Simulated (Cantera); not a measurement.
What does this Cantera script print?

```python
import numpy as np
import cantera as ct

gas_names = """
    C CCL CCLF3 CCL2 CCL2F2 CCL3 CCL3F CCL4 CF CF2 CF3 CF4 CH CHCL CHCLF2 CHCL2F CHCL3 CHF3 CH2 CH2CLF
    CH2CL2 CH2F2 CH3 CH3CL CH3F CH4 C2 C2CL2 C2CL4 C2CL6 C2F2 C2F4 C2H C2HCL C2HF C2H2,acetylene
    C2H2,vinylidene C2H3,vinyl C2H4 C2H5 C2H6 C3 C3H3,propargyl C3H4,allene C3H4,propyne C3H4,cyclo-
    C3H5,allyl C3H6,propylene C3H6,cyclo- C3H7,n-propyl C3H7,i-propyl C3H8 C4 C4H2 C4H4,1,3-cyclo-
    C4H6,butadiene C4H6,2-butyne C4H6,cyclo- C4H8,1-butene C4H8,cis2-buten C4H8,tr2-butene
    C4H8,isobutene C4H8,cyclo- C4H9,n-butyl C4H9,i-butyl C4H9,s-butyl C4H9,t-butyl C4H10,isobutane
    C4H10,n-butane C5 C5H6,1,3cyclo- C5H8,cyclo- C5H10,1-pentene C5H10,cyclo- C5H11,pentyl
    C5H11,t-pentyl C5H12,n-pentane C5H12,i-pentane CH3C(CH3)2CH3 C6H2 C6H5,phenyl C6H6 C6H10,cyclo-
    C6H12,1-hexene C6H12,cyclo- C6H13,n-hexyl C7H7,benzyl C7H8 C7H14,1-heptene C7H15,n-heptyl
    C7H16,n-heptane C8H8,styrene C8H10,ethylbenz C8H16,1-octene C8H17,n-octyl C8H18,isooctane
    C8H18,n-octane C9H19,n-nonyl C10H8,naphthale C10H21,n-decyl C12H9,o-bipheny C12H10,bipheny CL CLF
    CLF3 CL2 F F2 H HCL HF H2 H2F2 H3F3 H4F4 H5F5 H6F6 H7F7
""".split()
cond_names = """
    C(gr) C6H6(L) C7H8(L) C8H18(L),n-octa
""".split()


def load(file, names, dense=False):
    # The tables refer to 1 bar. Condensed volumes are neglected.
    table = {s.name: s for s in ct.Species.list_from_file(file)}
    out = []
    for n in names:
        d = dict(table[n].input_data)
        d["thermo"] = dict(d["thermo"], **{"reference-pressure": 1e5})
        if dense:
            d["equation-of-state"] = {"model": "constant-volume", "density": "1e6 g/cm^3"}
        out.append(ct.Species.from_dict(d))
    return out


gas = ct.Solution(thermo="ideal-gas", species=load("nasa_gas.yaml", gas_names))
cond = {s.name: ct.Solution(thermo="fixed-stoichiometry", species=[s], name=s.name)
        for s in load("nasa_condensed.yaml", cond_names, dense=True)}
atoms = {
    'CH3F': {'C': 1, 'H': 3, 'F': 1},
    'F2': {'F': 2},
    'H2': {'H': 2},
    'HCl': {'H': 1, 'CL': 1},
}
top_T = {'C(gr)': 4500}  # K; cautious upper limits of use, not melting points


def equilibrate(T, P, feed):
    n = {}
    for name, mol in feed.items():
        for a, k in atoms[name].items():
            n[a] = n.get(a, 0.0) + k * mol
    gas.TPX = T, P, n
    mass = sum(n.values()) * gas.mean_molecular_weight
    gas.equilibrate("TP")
    valid = [c for c in cond.values() if c.min_temp <= T <= top_T.get(c.name, c.max_temp)]
    mix = ct.Mixture([(gas, mass / gas.mean_molecular_weight)] + [(c, 0.0) for c in valid])
    mix.T, mix.P = T, P
    mix.equilibrate("TP", solver="vcs", rtol=1e-11, max_steps=5000)
    return mix


results = []
feed = {'CH3F': 1, 'F2': 0.18, 'H2': 0.64, 'HCl': 0.026}  # mol
T = 1198  # K
P = 100000  # Pa
mix = equilibrate(T, P, feed)
results.append((T, P, feed, dict(zip(mix.species_names, mix.species_moles))))
x = sorted(zip(gas.X, gas.species_names), reverse=True)
print(f"T = {T:g} K  P = {P:g} Pa  gas = {mix.phase_moles(0):.4g} mol")
print("   x: " + "  ".join(f"{s} {v:.3e}" for v, s in x if v > 0.001))
print("   condensed (mol): " + ("  ".join(f"{mix.phase(i).name} {mix.phase_moles(i):.4g}"
      for i in range(1, mix.n_phases) if mix.phase_moles(i) > 1e-12) or "none"))
```

Output:

```
T = 1198 K  P = 100000 Pa  gas = 2.834 mol
   x: H2 5.069e-01  HF 4.798e-01  HCL 9.173e-03  CH4 4.120e-03
   condensed (mol): C(gr) 0.9883
```

Cantera equilibrium calculation (NASA polynomials, part measured and part estimated; ideal gas, pure solids and liquids).
